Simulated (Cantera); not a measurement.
Input: 1 mol SiO2, 4.3 mol CO, 7.1 mol N2, a varied amount of CH4, at 36.0 Pa.

Cantera equilibrium calculation (NASA polynomials, part measured and part estimated; ideal gas, pure solids and liquids). Candidate condensed phases: C, C6H6, C7H8, C8H18, H2O, Si, SiC, SiO2, Si2N2O, Si3N4; 151 gas species. The tables hold silica as quartz up to 1696 K and as liquid above; real silica turns to tridymite and cristobalite and melts near 1996 K. Rates play no part.

What condenses at these points (T in K, n(CH4) in mol): (2223, 3.1); (1823, 0.57); (1623, 1.3); (1923, 3.1); (2423, 3.1); (1723, 1.3); (1723, 0.57); (2023, 0.57)?


```json
[
 {"T (K)": "2223", "n(CH4) in mol": "3.1", "condensed phases": "C", "Si condensed (%)": "0.0"},
 {"T (K)": "1823", "n(CH4) in mol": "0.57", "condensed phases": "SiO2", "Si condensed (%)": "10.7"},
 {"T (K)": "1623", "n(CH4) in mol": "1.3", "condensed phases": "SiC", "Si condensed (%)": "14.9"},
 {"T (K)": "1923", "n(CH4) in mol": "3.1", "condensed phases": "C + SiC", "Si condensed (%)": "91.0"},
 {"T (K)": "2423", "n(CH4) in mol": "3.1", "condensed phases": "C", "Si condensed (%)": "0.0"},
 {"T (K)": "1723", "n(CH4) in mol": "1.3", "condensed phases": "SiC", "Si condensed (%)": "14.6"},
 {"T (K)": "1723", "n(CH4) in mol": "0.57", "condensed phases": "SiO2", "Si condensed (%)": "36.3"},
 {"T (K)": "2023", "n(CH4) in mol": "0.57", "condensed phases": "gas only", "Si condensed (%)": "0.0"}
]
```
